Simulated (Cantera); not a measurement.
Cantera run:

```python
import numpy as np
import cantera as ct

gas_names = """
    F FO FO2 F2 F2O FS2F,fluorodisu O O2 O3 S SF SF2 SF3 SF4 SF5 SF6 SO SOF2 SO2 SO2F2 SO3 S2
    S2F2,thiothiony S2O S8
""".split()
cond_names = """
    S(cr1) S(cr2) S(L)
""".split()


# ... load() reads the species with a 1 bar reference pressure and builds the phases ...
atoms = {
    'SF6': {'S': 1, 'F': 6},
    'SO2': {'S': 1, 'O': 2},
}
top_T = {}  # K; cautious upper limits of use, not melting points


# ... equilibrate(T, P, feed) seeds the gas with the atoms and calls Mixture.equilibrate('TP', solver="vcs", rtol=1e-11, max_steps=5000) ...
results = []
T = 3025  # K
P = 10000  # Pa
for m in [0.075, 0.097, 0.13, 0.16, 0.21, 0.28, 0.36]:
    feed = {'SF6': 1, 'SO2': m}  # mol
    mix = equilibrate(T, P, feed)
    results.append((T, P, feed, dict(zip(mix.species_names, mix.species_moles))))
    x = sorted(zip(gas.X, gas.species_names), reverse=True)
    print(f"T = {T:g} K  P = {P:g} Pa  n(SO2) = {m:g} mol  gas = {mix.phase_moles(0):.4g} mol")
    print("   x: " + "  ".join(f"{s} {v:.3e}" for v, s in x if v > 0.001))
    print("   condensed (mol): " + ("  ".join(f"{mix.phase(i).name} {mix.phase_moles(i):.4g}"
          for i in range(1, mix.n_phases) if mix.phase_moles(i) > 1e-12) or "none"))
```

Result:

```
T = 3025 K  P = 10000 Pa  n(SO2) = 0.075 mol  gas = 6.92 mol
   x: F 8.549e-01  S 9.922e-02  SO 1.722e-02  S2 1.331e-02  SF 1.112e-02  O 3.063e-03
   condensed (mol): none
T = 3025 K  P = 10000 Pa  n(SO2) = 0.097 mol  gas = 6.952 mol
   x: F 8.511e-01  S 9.776e-02  SO 2.174e-02  S2 1.292e-02  SF 1.091e-02  O 3.924e-03  SO2 1.003e-03
   condensed (mol): none
T = 3025 K  P = 10000 Pa  n(SO2) = 0.13 mol  gas = 7 mol
   x: F 8.456e-01  S 9.568e-02  SO 2.813e-02  S2 1.238e-02  SF 1.061e-02  O 5.188e-03  SO2 1.715e-03
   condensed (mol): none
T = 3025 K  P = 10000 Pa  n(SO2) = 0.16 mol  gas = 7.043 mol
   x: F 8.407e-01  S 9.391e-02  SO 3.358e-02  S2 1.192e-02  SF 1.035e-02  O 6.309e-03  SO2 2.490e-03
   condensed (mol): none
T = 3025 K  P = 10000 Pa  n(SO2) = 0.21 mol  gas = 7.113 mol
   x: F 8.326e-01  S 9.116e-02  SO 4.197e-02  S2 1.123e-02  SF 9.950e-03  O 8.125e-03  SO2 4.008e-03
   condensed (mol): none
T = 3025 K  P = 10000 Pa  n(SO2) = 0.28 mol  gas = 7.212 mol
   x: F 8.217e-01  S 8.769e-02  SO 5.250e-02  O 1.057e-02  S2 1.039e-02  SF 9.445e-03  SO2 6.520e-03
   condensed (mol): none
T = 3025 K  P = 10000 Pa  n(SO2) = 0.36 mol  gas = 7.323 mol
   x: F 8.096e-01  S 8.419e-02  SO 6.309e-02  O 1.323e-02  SO2 9.806e-03  S2 9.580e-03  SF 8.934e-03  O2 1.151e-03
   condensed (mol): none
```

Method: chemical equilibrium by Gibbs-energy minimisation in Cantera with the NASA 1993 tables (ideal gas, pure condensed phases).
